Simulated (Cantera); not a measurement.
Input: 1 mol Si₂H₆, 0.28 mol N₂O, 0.12 mol H₂.

Method: chemical equilibrium by Gibbs-energy minimisation in Cantera with the NASA 1993 tables (ideal gas, pure condensed phases). Candidate condensed phases: H₂O, Si, SiO₂, Si₂N₂O, Si₃N₄; 35 gas species. The feed counts by its element totals alone. Mutual solubility and eutectic melting of coexisting phases are not modelled. Equilibrium is a limit: real reactors are often held back by kinetics, nucleation or transport.

Problem. What condenses at these points (T in °C, P in Pa): (1750, 26); (1300, 5); (550, 3700); (250, 26); (1750, 5); (400, 26)?

Solution. 
```tsv
T (°C)	P in Pa	condensed phases	Si condensed (%)
1750	26	Si	28.8
1300	5	Si	85.8
550	3700	Si + Si₂N₂O	100.0
250	26	Si + Si₂N₂O	100.0
1750	5	gas only	0.0
400	26	Si + Si₂N₂O	100.0
```
